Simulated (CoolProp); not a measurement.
The fluid at 282.41 K and 5.64 MPa is throttled through a valve to 0.778 MPa with no heat exchange. The same conditions are run with several fluids, on thermodynamics alone (safety and materials aside).

Model: reference Helmholtz-energy equation of state of each fluid (nitrous oxide: Lemmon 2006; acetone: Lemmon 2006; diethyl ether: Thol 2014; carbonyl sulfide: Lemmon 2006; hydrogen chloride: Thol 2018), in CoolProp.

```
fluid              temperature change (K)                       final phase  final density (kg/m³)
-----------------  ----------------------  --------------------------------  ---------------------
nitrous oxide                       -54.4  two-phase, vapour fraction 0.340                   57.7
acetone                              +1.8                            liquid                    801
diethyl ether                        +1.7                            liquid                    725
carbonyl sulfide                     -3.1  two-phase, vapour fraction 0.020                    547
hydrogen chloride                   -48.8  two-phase, vapour fraction 0.237                   66.3
```
